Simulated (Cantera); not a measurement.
Cantera run, input and output.

```python
import numpy as np
import cantera as ct

gas = ct.Solution("gri30.yaml")
gas.TPX = 550, 330000, {'C2H6': 1, 'O2': 4.55, 'N2': 17.1}
inlet = ct.Reservoir(gas, clone=True)
gas.equilibrate("HP")  # start burning
reactor = ct.IdealGasConstPressureReactor(gas, energy="on", clone=False)
exhaust = ct.Reservoir(gas, clone=True)
tau = [0.037, 0.015, 0.0061, 0.0025, 0.00099, 0.0004, 0.00016, 6.5e-05, 2.6e-05, 1.1e-05, 4.2e-06][0]
for a, b in ((inlet, reactor), (reactor, exhaust)):
    ct.MassFlowController(a, b, mdot=lambda t: reactor.mass / tau)
net = ct.ReactorNet([reactor])
show = ['C2H6', 'O2', 'C2H', 'C2H4', 'CH2O']

rows = []
print(f"{'tau/s':>10s}{'T/K':>9s}" + "".join(f"{s:>11s}" for s in show))
for tau in [0.037, 0.015, 0.0061, 0.0025, 0.00099, 0.0004, 0.00016, 6.5e-05, 2.6e-05, 1.1e-05, 4.2e-06]:
    net.initial_time = 0.0
    net.advance(30 * tau)
    before = gas.X
    net.advance(40 * tau)
    drift = np.max(np.abs(gas.X - before) / (gas.X + 1e-9))
    rows.append([gas.T, *gas[show].X, drift])
    print(f"{tau:10.3e}{gas.T:9.1f}" + "".join(f"{x:11.3e}" for x in gas[show].X))
```

It prints:

```
     tau/s      T/K       C2H6         O2        C2H       C2H4       CH2O
 3.700e-02   2167.7  3.079e-07  4.494e-02  4.169e-09  9.026e-07  3.727e-07
 1.500e-02   2163.0  7.163e-07  4.528e-02  9.360e-09  2.053e-06  7.956e-07
 6.100e-03   2152.5  1.598e-06  4.569e-02  1.931e-08  4.354e-06  1.561e-06
 2.500e-03   2133.9  3.403e-06  4.634e-02  3.538e-08  8.372e-06  2.911e-06
 9.900e-04   2103.3  7.265e-06  4.746e-02  5.796e-08  1.491e-05  5.679e-06
 4.000e-04   2060.3  1.526e-05  4.919e-02  8.232e-08  2.415e-05  1.159e-05
 1.600e-04   2001.0  3.354e-05  5.194e-02  1.053e-07  3.821e-05  2.540e-05
 6.500e-05   1921.3  8.161e-05  5.666e-02  1.281e-07  6.630e-05  6.027e-05
 2.600e-05    550.0  4.415e-02  2.009e-01  1.729e-47 -2.554e-17 -7.145e-18
 1.100e-05    550.0  4.415e-02  2.009e-01  2.531e-54 -4.951e-20 -1.385e-20
 4.200e-06    550.0  4.415e-02  2.009e-01 -1.196e-57 -3.127e-21 -8.750e-22
```

Model: GRI-Mech 3.0 (53 species, 325 reactions), integrated in Cantera.
